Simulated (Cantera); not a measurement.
Charge: 1 mol Ti, 2.1 mol NH3, 2.2 mol H2, equilibrated at 67.0 Pa.

Method: chemical equilibrium by Gibbs-energy minimisation in Cantera with the NASA 1993 tables (ideal gas, pure condensed phases). Candidate condensed phases: Ti, TiN; 10 gas species. TiN: taken at fixed stoichiometry. Kinetics and transport are ignored. All values below are at 1075 K.

Base state: H2 0.907, N2 0.0932 (mole fractions); condensed: TiN(s).

Problem. What changes in the equilibrium state with this change: Ti replaced by Fe?

Solution. 
```json
[
 {"species": "H2", "before": "0.907", "after": "0.836"},
 {"species": "N2", "before": "0.0932", "after": "0.164"},
 {"species": "TiN(s), mol", "before": "1.00", "after": "0"},
 {"species": "Fe(α), mol", "before": "0", "after": "1.00"}
]
```
Further candidate phases: Fe.
